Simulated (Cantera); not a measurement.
Cantera with NASA thermochemical tables; ideal gases at 1 bar, condensed phases pure. Values are per mole of reaction as written; species without (g) are pure solids or liquids, kept so even where they would boil at 1 bar.

Q: Between 300 and 1723 K, where is each reaction favourable under standard conditions?
- 2 B + 2 NH₃(g) → 2 BN + 3 H₂(g)
- B + N(g) → BN

A: 
- 2 B + 2 NH₃(g) → 2 BN + 3 H₂(g): ΔG° is -417 kJ at 300 K and -493 kJ at 1723 K; it stays negative (K > 1). ΔH° is -385 kJ and ΔS° 62 J/K at 1723 K.
- B + N(g) → BN: ΔG° is -680 kJ at 300 K and -464 kJ at 1723 K; it stays negative (K > 1). ΔH° is -728 kJ and ΔS° -153 J/K at 1723 K.
